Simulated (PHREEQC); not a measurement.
PHREEQC input (Pitzer model, pitzer.dat):

```
SOLUTION 1
  temp 14
  units mmol/kgw
  pH 7 charge
  Br 8.1
  Cl 1.16
  Mg 0.58
END
```

Output (species under 1e-08 mol/kgw left out):

```
Initial solution 1.

-----------------------------Solution composition------------------------------

	Elements           Molality       Moles

	Br                8.100e-03   8.100e-03
	Cl                1.160e-03   1.160e-03
	Mg                5.800e-04   5.800e-04

----------------------------Description of solution----------------------------

                                       pH  =   2.132      Charge balance
                                       pe  =   4.000
    Specific Conductance (µS/cm,  14°C)  = 2551
                        Density (g/cm³)  =   0.99975
                               Volume (L)  =   1.00096
                        Activity of water  =   1.000
                 Ionic strength (mol/kgw)  =   9.840e-03
                       Mass of water (kg)  =   1.000e+00
                 Total alkalinity (eq/kg)  =  -8.100e-03
                       Temperature (°C)  =  14.00
                  Electrical balance (eq)  =   1.325e-15
 Percent error, 100*(Cat-|An|)/(Cat+|An|)  =   0.00
                               Iterations  =  13
                         Gamma iterations  =   2
                      Osmotic coefficient  =   0.96741
                         Density of water  =   0.99924
                                  Total H  = 1.110205e+02
                                  Total O  = 5.550622e+01

----------------------------Distribution of species----------------------------

                                                    MacInnes  MacInnes
                                MacInnes       Log       Log       Log    mole V
   Species          Molality    Activity  Molality  Activity     Gamma  cm³/mol

   H+              8.100e-03   7.380e-03    -2.092    -2.132    -0.040      0.00
   H2O             5.551e+01   9.997e-01     1.744    -0.000     0.000     18.03
Br            8.100e-03
   Br-             8.100e-03   7.324e-03    -2.092    -2.135    -0.044     23.94
Cl            1.160e-03
   Cl-             1.160e-03   1.047e-03    -2.936    -2.980    -0.044     17.68
Mg            5.800e-04
   Mg+2            5.800e-04   3.911e-04    -3.237    -3.408    -0.171    -21.21

------------------------------Saturation indices-------------------------------

  Phase               SI** log IAP   log K(287 K,   1 atm)

  Bischofite      -14.10     -9.37    4.73  MgCl2:6H2O
  Brucite         -16.89    -27.90  -11.02  Mg(OH)2
  H2O(g)           -1.80     -0.00    1.80  H2O
  MgCl2_2H2O      -24.88     -9.37   15.51  MgCl2:2H2O
  MgCl2_4H2O      -16.57     -9.37    7.20  MgCl2:4H2O

**For a gas, SI = log10(fugacity). Fugacity = pressure * phi / 1 atm.
  For ideal gases, phi = 1.
```

Precipitation was switched off in this run. Constants without temperature data keep their 25 °C values here. Rows of some solids may be left out of the saturation table. The pe isn't typed and stays at its default of 4, so the indices of metals, sulfur and redox gases mean little. Solids whose constants lack an enthalpy keep their 25 °C log K in the table.
